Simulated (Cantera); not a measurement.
# Reactions in the system N-Nb-O

Cantera with NASA thermochemical tables; ideal gases at 1 bar, condensed phases pure. Values are per mole of reaction as written; species without (g) are pure solids or liquids, kept so even where they would boil at 1 bar. NbO: taken at fixed stoichiometry.

2 NO₂(g) + 2 NbO → N₂O(g) + Nb₂O₅

```
T (K)  ΔH° (kJ)  ΔS° (J/K)  ΔG° (kJ)  log10 K  condensed phases
-----  --------  ---------  --------  -------  ----------------
300     -1047.0     -214.9    -982.5   171.07  NbO(s), Nb₂O₅(s)
1073    -1030.6     -188.8    -828.0    40.31  NbO(s), Nb₂O₅(s)
1173    -1028.5     -186.9    -809.2    36.03  NbO(s), Nb₂O₅(s)
1273    -1026.5     -185.3    -790.6    32.44  NbO(s), Nb₂O₅(s)
1373    -1024.7     -183.9    -772.2    29.38  NbO(s), Nb₂O₅(s)
1473    -1022.9     -182.7    -753.8    26.73  NbO(s), Nb₂O₅(s)
1573    -1021.4     -181.7    -735.6    24.43  NbO(s), Nb₂O₅(s)
1673    -1020.0     -180.8    -717.5    22.40  NbO(s), Nb₂O₅(s)
1773    -1018.7     -180.1    -699.4    20.61  NbO(s), Nb₂O₅(s)
1873     -908.2     -118.3    -686.7    19.15  NbO(s), Nb₂O₅(l)
1973     -901.5     -114.8    -675.1    17.87  NbO(s), Nb₂O₅(l)
2073     -895.0     -111.5    -663.8    16.73  NbO(s), Nb₂O₅(l)
```
